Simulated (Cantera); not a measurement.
Standard-state values (1 bar) from the NASA 1993 polynomials, evaluated with Cantera. Values are per mole of reaction as written; species without (g) are pure solids or liquids, kept so even where they would boil at 1 bar.

### Question
Between 525 and 925 K, where is each reaction favourable under standard conditions?
- 12 H(g) + 4 CrN + 3 O2(g) = 4 NH3(g) + 2 Cr2O3

### Answer
- 12 H(g) + 4 CrN + 3 O2(g) = 4 NH3(g) + 2 Cr2O3: ΔG° is -3954 kJ at 525 K and -3421 kJ at 925 K; it stays negative (K > 1). ΔH° is -4680 kJ and ΔS° -1361 J/K at 925 K.
